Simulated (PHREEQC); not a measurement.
Make-up at 25 °C: 0.027 mol/kgw ZnSO4 and 6.3e-05 mol/kgw MgCl2. Closed to the air; pH follows from the charge balance.

All values are PHREEQC results (ion-association model, wateq4f.dat), not measurements.

### Question
Give the saturation index SI = log(IAP/K) of Zn(OH)2-e (Zn(OH)2), Zn(OH)2-a (Zn(OH)2), Zincite(c) (ZnO), Goslarite (ZnSO4:7H2O), Epsomite (MgSO4:7H2O), Zn4(OH)6SO4 (Zn4(OH)6SO4), before anything precipitates. Which could form?

### Answer
Zn(OH)2-e -2.35; Zn(OH)2-a -3.30; Zincite(c) -1.99; Goslarite -2.40; Epsomite -4.83; Zn4(OH)6SO4 -5.31. All of them are undersaturated. (pH 5.65.)

A positive SI says that a solid can form, not how fast.
